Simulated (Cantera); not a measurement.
A closed system holds: 1 mol Ti(NMe₂)₄, 0.97 mol H₂O, 46 mol H₂, held at 0.0100 bar.

Equilibrium computed with Cantera from the NASA thermochemical tables; the gas is ideal and each condensed phase is pure. Candidate condensed phases: C, C₆H₆, C₇H₈, C₈H₁₈, H₂O, Ti, TiC, TiN, TiO, TiO₂, Ti₂O₃, Ti₃O₅, Ti₄O₇; 139 gas species. The feed counts by its element totals alone. TiC: taken at fixed stoichiometry. Equilibrium is a limit: real reactors are often held back by kinetics, nucleation or transport.

Q: At 1623 K, list the 6 most abundant gas species with their mole fractions, and the condensed phases.

A: H₂ 0.951, N₂ 0.0321, CO 0.0157, H 0.000674, HCN 0.000411, C₂H₂ (acetylene) 3.31e-5. Condensed: C(graphite) + TiC(s).
